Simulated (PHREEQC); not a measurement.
Part of a PHREEQC output (ion-association model, phreeqc.dat) (species under 1e-09 mol/kgw left out):

```
Initial solution 1.

-----------------------------Solution composition------------------------------

	Elements           Molality       Moles

	Cl                1.700e-01   1.700e-01
	Na                2.070e-01   2.070e-01
	S(6)              2.200e-02   2.200e-02

----------------------------Description of solution----------------------------

                                       pH  =   2.717      Charge balance
                                       pe  =   4.000
    Specific Conductance (µS/cm,  90°C)  = 55455
                        Density (g/cm³)  =   0.97437
                               Volume (L)  =   1.03955
                        Activity of water  =   0.993
                 Ionic strength (mol/kgw)  =   2.181e-01
                       Mass of water (kg)  =   1.000e+00
                 Total alkalinity (eq/kg)  =  -7.000e-03
                       Temperature (°C)  =  90.00
                  Electrical balance (eq)  =  -3.066e-11
 Percent error, 100*(Cat-|An|)/(Cat+|An|)  =  -0.00
                               Iterations  =   6
                                  Total H  = 1.110194e+02
                                  Total O  = 5.559422e+01

----------------------------Distribution of species----------------------------

                                               Log       Log       Log    mole V
   Species          Molality    Activity  Molality  Activity     Gamma  cm³/mol

   H+              2.487e-03   1.920e-03    -2.604    -2.717    -0.112      0.00
   H2O             5.551e+01   9.933e-01     1.744    -0.003     0.000     18.66
Cl            1.700e-01
   Cl-             1.700e-01   1.150e-01    -0.770    -0.939    -0.170     17.57
Na            2.070e-01
   Na+             2.025e-01   1.441e-01    -0.693    -0.841    -0.148      0.75
   NaSO4-          4.462e-03   3.180e-03    -2.350    -2.498    -0.147     12.50
S(6)          2.200e-02
   SO4-2           1.303e-02   3.140e-03    -1.885    -2.503    -0.618     17.13
   HSO4-           4.513e-03   3.210e-03    -2.346    -2.494    -0.148     41.79
   NaSO4-          4.462e-03   3.180e-03    -2.350    -2.498    -0.147     12.50

------------------------------Saturation indices-------------------------------

  Phase               SI** log IAP   log K(363 K,   1 atm)

  H2(g)           -13.70    -16.81   -3.12  H2
  H2O(g)           -0.17     -0.00    0.16  H2O
  Halite           -3.39     -1.78    1.61  NaCl
  O2(g)           -38.42    -41.54   -3.11  O2

**For a gas, SI = log10(fugacity). Fugacity = pressure * phi / 1 atm.
  For ideal gases, phi = 1.
```

Problem. What share of the Na does its main species hold, and what mean charge does dissolved Na carry?

Solution. Na+ holds 98 % of the Na; over all its species the charge per Na is 0.96.

No solid was allowed to form. Species that the database lacks are ignored. Away from 25 °C the constants follow the database's enthalpies or fits; those with neither stay at their 25 °C values. Rows of some solids may be left out of the saturation table. The pe isn't typed and stays at its default of 4, so the indices of metals, sulfur and redox gases mean little. Solids whose constants lack an enthalpy keep their 25 °C log K in the table.
